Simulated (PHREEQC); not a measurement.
PHREEQC input (ion-association model, phreeqc.dat):

```
SOLUTION 1
  temp 25
  units mol/kgw
  pH 7 charge
  Cl 0.488
  Ca 0.23
  Ba 0.014
END
```

Output (species under 1e-08 mol/kgw left out):

```
Initial solution 1.

-----------------------------Solution composition------------------------------

	Elements           Molality       Moles

	Ba                1.400e-02   1.400e-02
	Ca                2.300e-01   2.300e-01
	Cl                4.880e-01   4.880e-01

----------------------------Description of solution----------------------------

                                       pH  =   6.829      Charge balance
                                       pe  =   4.000
    Specific Conductance (µS/cm,  25°C)  = 38015
                        Density (g/cm³)  =   1.02011
                               Volume (L)  =   1.00817
                        Activity of water  =   0.988
                 Ionic strength (mol/kgw)  =   7.320e-01
                       Mass of water (kg)  =   1.000e+00
                 Total alkalinity (eq/kg)  =  -1.503e-11
                       Temperature (°C)  =  25.00
                  Electrical balance (eq)  =   1.782e-11
 Percent error, 100*(Cat-|An|)/(Cat+|An|)  =   0.00
                               Iterations  =   2
                                  Total H  = 1.110124e+02
                                  Total O  = 5.550622e+01

----------------------------Distribution of species----------------------------

                                               Log       Log       Log    mole V
   Species          Molality    Activity  Molality  Activity     Gamma  cm³/mol

   H+              1.969e-07   1.481e-07    -6.706    -6.829    -0.124      0.00
   OH-             1.120e-07   6.749e-08    -6.951    -7.171    -0.220     -2.53
   H2O             5.551e+01   9.876e-01     1.744    -0.005     0.000     18.07
Ba            1.400e-02
   Ba+2            1.400e-02   2.732e-03    -1.854    -2.564    -0.710    -10.92
Ca            2.300e-01
   Ca+2            2.300e-01   5.712e-02    -0.638    -1.243    -0.605    -16.65
   CaOH+           8.394e-08   6.321e-08    -7.076    -7.199    -0.123     (0)
Cl            4.880e-01
   Cl-             4.880e-01   3.054e-01    -0.312    -0.515    -0.204     18.82

------------------------------Saturation indices-------------------------------

  Phase               SI** log IAP   log K(298 K,   1 atm)

  H2(g)           -21.71    -24.81   -3.10  H2
  H2O(g)           -1.51     -0.01    1.50  H2O
  O2(g)           -39.88    -42.77   -2.89  O2

**For a gas, SI = log10(fugacity). Fugacity = pressure * phi / 1 atm.
  For ideal gases, phi = 1.
```

No solid was allowed to form. Ionic strength above about 0.7 mol/kgw puts this run outside the model's range. Complexes and solids missing from the database can't appear. Rows of some solids may be left out of the saturation table. The pe isn't typed and stays at its default of 4, so the indices of metals, sulfur and redox gases mean little.
